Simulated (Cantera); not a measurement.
# Adiabatic ignition

An adiabatic, constant-volume homogeneous reactor starts with 3.67 % C₂H₄, 15.5 % O₂, 80.8 % N₂, equivalence ratio 0.71, at 1723 K and 315 Torr.

Detailed kinetics in Cantera: GRI-Mech 3.0 (53 species, 325 reactions). GRI-Mech 3.0 was tuned for natural gas; its chemistry of ethylene as a main component is partial and can be far from experiment.

```json
[
 {"t (s)": "3.00e-6", "T (K)": "1723", "P (bar)": "0.420", "x C₂H₄": "0.0367", "x O₂": "0.155", "x NO₂": "<1e-12", "x HCN": "<1e-12", "x C₂H₆": "<1e-12", "x CO": "6.91e-8"},
 {"t (s)": "1.07e-5", "T (K)": "1723", "P (bar)": "0.420", "x C₂H₄": "0.0367", "x O₂": "0.155", "x NO₂": "<1e-12", "x HCN": "<1e-12", "x C₂H₆": "8.16e-12", "x CO": "2.39e-6"},
 {"t (s)": "3.82e-5", "T (K)": "1797", "P (bar)": "0.443", "x C₂H₄": "0.0238", "x O₂": "0.141", "x NO₂": "1.65e-10", "x HCN": "5.05e-8", "x C₂H₆": "6.74e-6", "x CO": "0.00798"},
 {"t (s)": "0.000136", "T (K)": "2484", "P (bar)": "0.636", "x C₂H₄": "<1e-12", "x O₂": "0.0530", "x NO₂": "3.23e-8", "x HCN": "1.14e-11", "x C₂H₆": "<1e-12", "x CO": "0.0355"},
 {"t (s)": "0.000486", "T (K)": "2646", "P (bar)": "0.670", "x C₂H₄": "<1e-12", "x O₂": "0.0517", "x NO₂": "3.52e-7", "x HCN": "4.17e-11", "x C₂H₆": "<1e-12", "x CO": "0.0316"},
 {"t (s)": "0.00173", "T (K)": "2738", "P (bar)": "0.689", "x C₂H₄": "<1e-12", "x O₂": "0.0483", "x NO₂": "2.13e-6", "x HCN": "1.55e-10", "x C₂H₆": "<1e-12", "x CO": "0.0282"},
 {"t (s)": "0.00618", "T (K)": "2732", "P (bar)": "0.687", "x C₂H₄": "<1e-12", "x O₂": "0.0453", "x NO₂": "4.00e-6", "x HCN": "2.33e-10", "x C₂H₆": "<1e-12", "x CO": "0.0280"},
 {"t (s)": "0.0220", "T (K)": "2731", "P (bar)": "0.686", "x C₂H₄": "<1e-12", "x O₂": "0.0449", "x NO₂": "4.19e-6", "x HCN": "2.41e-10", "x C₂H₆": "<1e-12", "x CO": "0.0280"},
 {"t (s)": "0.0786", "T (K)": "2731", "P (bar)": "0.686", "x C₂H₄": "<1e-12", "x O₂": "0.0449", "x NO₂": "4.19e-6", "x HCN": "2.41e-10", "x C₂H₆": "<1e-12", "x CO": "0.0280"},
 {"t (s)": "0.280", "T (K)": "2731", "P (bar)": "0.686", "x C₂H₄": "<1e-12", "x O₂": "0.0449", "x NO₂": "4.19e-6", "x HCN": "2.41e-10", "x C₂H₆": "<1e-12", "x CO": "0.0280"},
 {"t (s)": "1.00", "T (K)": "2731", "P (bar)": "0.686", "x C₂H₄": "<1e-12", "x O₂": "0.0449", "x NO₂": "4.19e-6", "x HCN": "2.41e-10", "x C₂H₆": "<1e-12", "x CO": "0.0280"}
]
```
x: mole fraction; the columns are a selection and need not sum to one.

```
Item                                                                 Value
---------------------------------  ---------------------------------------
time of steepest temperature rise                                  46.7 µs
temperature at 1.00 s                                               2731 K
equilibrium temperature                                             2731 K
x(C₂H₄) at 1.00 s                    <1e-12 (gas-phase equilibrium <1e-12)
x(O₂) at 1.00 s                      0.0449 (gas-phase equilibrium 0.0449)
x(NO₂) at 1.00 s                   4.19e-6 (gas-phase equilibrium 4.19e-6)
```
